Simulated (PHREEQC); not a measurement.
0.57 mol of Pyrite (FeS2) reacts with 1 kg of water holding 0.0027 mol HCl at 25 °C by the database's rate law, with log area -0.1 (m² per mol), exponents 0.67, 0.5 (O2) and -0.11 (H+). Oxygen alone is held at its pressure in air (log pO2 = -0.68). The system is closed to CO2. No other solid was allowed to form.

The numbers come from PHREEQC with the ion-association model, phreeqc.dat.

```
time (s)    pH  dissolved Fe (mol/kgw)  dissolved S (mol/kgw)
--------  ----  ----------------------  ---------------------
2000      2.59                 1.83e-7                3.67e-7
3170      2.59                 2.90e-7                5.81e-7
5020      2.59                 4.60e-7                9.20e-7
7960      2.59                 7.29e-7                1.46e-6
12600     2.59                 1.15e-6                2.31e-6
20000     2.59                 1.83e-6                3.67e-6
31700     2.59                 2.90e-6                5.81e-6
50200     2.59                 4.60e-6                9.20e-6
79600     2.59                 7.29e-6                1.46e-5
126000    2.59                 1.15e-5                2.31e-5
200000    2.59                 1.83e-5                3.66e-5
317000    2.59                 2.90e-5                5.80e-5
502000    2.58                 4.59e-5                9.19e-5
796000    2.58                 7.28e-5               0.000146
1260000   2.57                0.000115               0.000230
2000000   2.56                0.000182               0.000365
```

Species that the database lacks are ignored.
